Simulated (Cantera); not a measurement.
Feed: 1 mol Si₃N₄, a varied amount of H₂O, 2.4 mol H₂, equilibrated at 0.170 bar.

Cantera equilibrium calculation (NASA polynomials, part measured and part estimated; ideal gas, pure solids and liquids). Candidate condensed phases: H₂O, Si, SiO₂, Si₂N₂O, Si₃N₄; 35 gas species. Mutual solubility and eutectic melting of coexisting phases are not modelled. The tables hold silica as quartz up to 1696 K and as liquid above; real silica turns to tridymite and cristobalite and melts near 1996 K. Gases not in the tables: Si(OH)₄. Rates play no part.

Q: What condenses at these points (T in °C, n(H₂O) in mol): (1550, 2.1); (1650, 0.81); (1300, 2.1); (1600, 0.43); (1400, 1.1); (1100, 7.3); (1500, 1.1); (1200, 1.5)?

A: 
```csv
T (°C),n(H₂O) in mol,condensed phases,Si condensed (%)
1550,2.1,SiO₂ + Si₂N₂O,90.1
1650,0.81,Si + Si₂N₂O,97.8
1300,2.1,SiO₂ + Si₂N₂O,99.9
1600,0.43,Si + Si₂N₂O + Si₃N₄,99.3
1400,1.1,Si₂N₂O + Si₃N₄,100.0
1100,7.3,SiO₂,100.0
1500,1.1,Si₂N₂O + Si₃N₄,99.9
1200,1.5,Si₂N₂O,100.0
```
